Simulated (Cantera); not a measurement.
A perfectly stirred reactor is fed with 2.32 % C2H4, 11.8 % O2, 85.9 % N2, at 4.70 bar; it is adiabatic with a 675 K inlet, and is followed from long to short residence time, starting on the burning branch (τ in s: 0.086, 0.038, 0.017, 0.0074, 0.0033, 0.0015, 0.00064, 0.00029, 0.00013, 5.6e-05).

Model: GRI-Mech 3.0 (53 species, 325 reactions), integrated in Cantera. GRI-Mech 3.0 was tuned for natural gas; its chemistry of ethylene as a main component is partial and can be far from experiment.

x: mole fraction; the columns are a selection and need not sum to one.

```tsv
τ (s)	T (K)	x C2H4	x O2	x C2H6	x C2H2	x CH2
0.086	1554	7.58e-6	0.0483	4.62e-11	2.39e-6	2.70e-9
0.038	1552	[?]	0.0484	1.42e-10	[?]	[?]
0.017	1549	2.02e-5	0.0485	4.10e-10	3.90e-6	1.48e-8
0.0074	1543	3.29e-5	0.0488	1.19e-9	4.85e-6	3.46e-8
0.0033	1533	5.31e-5	0.0493	3.34e-9	5.94e-6	7.80e-8
0.0015	1517	8.71e-5	0.0502	9.90e-9	7.37e-6	1.70e-7
0.00064	1484	0.000165	0.0522	4.19e-8	1.01e-5	3.85e-7
0.00029	675	0.0232	0.118	<1e-12	<1e-12	<1e-12
0.00013	675	0.0232	0.118	<1e-12	<1e-12	<1e-12
5.6e-5	675	0.0232	0.118	<1e-12	<1e-12	<1e-12
```

Q: Fill in the missing entries.

A: 
- 0.038, x C2H4: 1.25e-5
- 0.038, x C2H2: 3.10e-6
- 0.038, x CH2: 6.39e-9
